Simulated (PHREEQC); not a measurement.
Solution (90 °C): 2.8 mmol/kgw FeCl3, 0.12 mmol/kgw H3AsO4 and 39 mmol/kgw NaHCO3. Closed to the air; pH follows from the charge balance.

All values are PHREEQC results (ion-association model, wateq4f.dat), not measurements.

Give the saturation index SI = log(IAP/K) of Hematite (Fe2O3), Halite (NaCl), Goethite (FeOOH), before anything precipitates. Which could form?

Hematite +21.41; Halite -5.37; Goethite +9.58. Supersaturated: Hematite, Goethite. (pH 6.83.)

The database's scorodite may be far more soluble than the real mineral, and it has no iron arsenate complexes; the constant wasn't checked at its source. Away from 25 °C the constants follow the database's enthalpies or fits; those with neither stay at their 25 °C values.

A positive SI says that a solid can form, not how fast.
